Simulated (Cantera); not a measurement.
Input (Python, Cantera) and output of one run.

```python
import numpy as np
import cantera as ct

gas_names = """
    CO O
""".split()
cond_names = """
    K2CO3(s) K2CO3(L) K(cr) K(L)
""".split()


# ... load() reads the species with a 1 bar reference pressure and builds the phases ...
species = {s.name: s for s in load("nasa_gas.yaml", gas_names) + load("nasa_condensed.yaml", cond_names)}
# Each term lists the table entries of one substance; the one whose range holds T is used.
reactions = {
    'K2CO3 = 2 K + CO(g) + 2 O(g)':
        [(-1, ['K2CO3(s)', 'K2CO3(L)']), (2, ['K(cr)', 'K(L)']), (1, ['CO']), (2, ['O'])],
}


def pick(names, T):
    return next(species[n] for n in names if species[n].thermo.min_temp <= T <= species[n].thermo.max_temp)


results = []
for label, terms in reactions.items():
    print(label)
    print("     T/K   dH/kJ  dS/(J/K)   dG/kJ   log10 K")
    for T in [300, 998, 1023, 1048, 1073, 1098, 1123, 1148, 1173, 1198, 1223, 1248]:
        used = [(nu, pick(names, T)) for nu, names in terms]
        dH = sum(nu * s.thermo.h(T) for nu, s in used) / 1e6
        dS = sum(nu * s.thermo.s(T) for nu, s in used) / 1e3
        dG = dH - T * dS / 1e3
        logK = -dG * 1e6 / (ct.gas_constant * T * np.log(10))
        results.append((label, T, dH, dS, dG, logK, [s.name for _, s in used]))
        print(f"{T:8g} {dH:8.1f} {dS:8.1f} {dG:8.1f} {logK:8.2f}")
```

Output:

```
K2CO3 = 2 K + CO(g) + 2 O(g)
     T/K   dH/kJ  dS/(J/K)   dG/kJ   log10 K
     300   1538.0    493.7   1389.9  -242.00
     998   1528.6    492.0   1037.6   -54.31
    1023   1527.3    490.7   1025.3   -52.35
    1048   1525.9    489.3   1013.1   -50.49
    1073   1524.5    488.0   1000.9   -48.72
    1098   1523.0    486.6    988.7   -47.03
    1123   1521.5    485.3    976.5   -45.42
    1148   1519.9    483.9    964.4   -43.88
    1173   1518.3    482.5    952.3   -42.41
    1198   1489.0    457.6    940.8   -41.02
    1223   1487.3    456.2    929.4   -39.70
    1248   1485.7    454.8    918.0   -38.42
```

Source: NASA polynomial tables (part measured, part estimated), evaluated in Cantera. Condensed species are held in their standard states even where they would react or evaporate.
